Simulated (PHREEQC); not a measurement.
A solution holds 0.031 mol/kgw TMAH and 2.5e-06 mol/kgw H4SiO4, at 25 °C. Closed to the air; pH follows from the charge balance.

Model: ion-association model, phreeqc.dat, run in PHREEQC.

### Question
Give the saturation index SI = log(IAP/K) of Quartz (SiO2), Chalcedony (SiO2), SiO2(a) (SiO2), before anything precipitates. Which could form?

### Answer
Quartz -4.38; Chalcedony -4.81; SiO2(a) -5.65. All of them are undersaturated. (pH 12.41.)

(CH3)4N+ isn't in the database: it is added as a free cation with an ion size of 4 Å.
